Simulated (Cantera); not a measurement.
A closed system holds: 1 mol Ti(NMe₂)₄, 0.12 mol NH₃, held at 32.0 Pa.

Method: chemical equilibrium by Gibbs-energy minimisation in Cantera with the NASA 1993 tables (ideal gas, pure condensed phases). Candidate condensed phases: C, C₆H₆, C₇H₈, C₈H₁₈, Ti, TiC, TiN; 93 gas species. The feed counts by its element totals alone. TiN, TiC: taken at fixed stoichiometry. Condensed phases not in the tables: solid solutions among these carbides, nitrides and lower oxides. Equilibrium is a limit: real reactors are often held back by kinetics, nucleation or transport.

x: gas mole fraction; n: condensed amount in mol.

| T (K) | x H₂ | x N₂ | x H | x HCN | x C₂H₂ (acetylene) | x HNC | n C(graphite) | n TiN(s) | n TiC(s) |
|---|---|---|---|---|---|---|---|---|---|
| 1050 | 0.886 | 0.114 | 4.27e-7 | 3.53e-6 | [?] | 7.38e-9 | 8.00 | 1.00 | 0 |
| 1150 | 0.886 | 0.114 | 3.93e-6 | 1.33e-5 | [?] | 5.08e-8 | 8.00 | 1.00 | 0 |
| 1250 | 0.855 | 0.145 | 2.50e-5 | 4.46e-5 | [?] | 2.84e-7 | 7.00 | 0 | 1.00 |
| 1350 | 0.855 | 0.145 | 0.000123 | 0.000115 | [?] | 1.13e-6 | 7.00 | 0 | 1.00 |
| 1450 | 0.855 | 0.144 | 0.000489 | 0.000258 | [?] | 3.68e-6 | 7.00 | 0 | 1.00 |
| 1550 | 0.854 | 0.144 | 0.00163 | 0.000522 | [?] | 1.03e-5 | 6.99 | 0 | 1.00 |
| 1650 | 0.850 | 0.144 | 0.00468 | 0.000966 | [?] | 2.54e-5 | 6.98 | 0 | 1.00 |
| 1750 | 0.843 | 0.143 | 0.0119 | 0.00166 | [?] | 5.61e-5 | 6.97 | 0 | 1.00 |
| 1850 | 0.828 | 0.141 | 0.0274 | 0.00266 | [?] | 0.000113 | 6.95 | 0 | 1.000 |
| 1950 | 0.800 | 0.138 | 0.0573 | 0.00401 | [?] | 0.000208 | 6.93 | 0 | 1.000 |
| 2050 | 0.750 | 0.134 | 0.110 | 0.00566 | [?] | 0.000351 | 6.89 | 0 | 1.000 |

Task: What belongs in the gaps?

Result: 
- 1050, x C₂H₂ (acetylene): 3.67e-9
- 1150, x C₂H₂ (acetylene): 3.43e-8
- 1250, x C₂H₂ (acetylene): 2.15e-7
- 1350, x C₂H₂ (acetylene): 1.06e-6
- 1450, x C₂H₂ (acetylene): 4.17e-6
- 1550, x C₂H₂ (acetylene): 1.37e-5
- 1650, x C₂H₂ (acetylene): 3.88e-5
- 1750, x C₂H₂ (acetylene): 9.69e-5
- 1850, x C₂H₂ (acetylene): 0.000217
- 1950, x C₂H₂ (acetylene): 0.000437
- 2050, x C₂H₂ (acetylene): 0.000796
